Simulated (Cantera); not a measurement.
An adiabatic, constant-pressure homogeneous reactor starts with 5.06 % C2H4, 20.0 % O2, 74.9 % N2, equivalence ratio 0.76, at 1725 K and 0.260 bar.

Cantera simulation using GRI-Mech 3.0 (53 species, 325 reactions); the numbers are that mechanism's predictions, not measurements. GRI-Mech 3.0 was tuned for natural gas; its chemistry of ethylene as a main component is partial and can be far from experiment.

Task: Predict: time of steepest temperature rise; temperature at 0.700 s; equilibrium temperature; x(O2) at 0.700 s; x(HCO) at 0.700 s; x(CO) at 0.700 s.

Result: 
```json
{
 "time_of_steepest_temperature_rise": "63.3 µs",
 "temperature at 0.700 s": "2694 K",
 "equilibrium_temperature": "2694 K",
 "x(O2) at 0.700 s": "0.0535 (gas-phase equilibrium 0.0535)",
 "x(HCO) at 0.700 s": "1.26e-8 (gas-phase equilibrium 1.26e-8)",
 "x(CO) at 0.700 s": "0.0433 (gas-phase equilibrium 0.0433)"
}
```
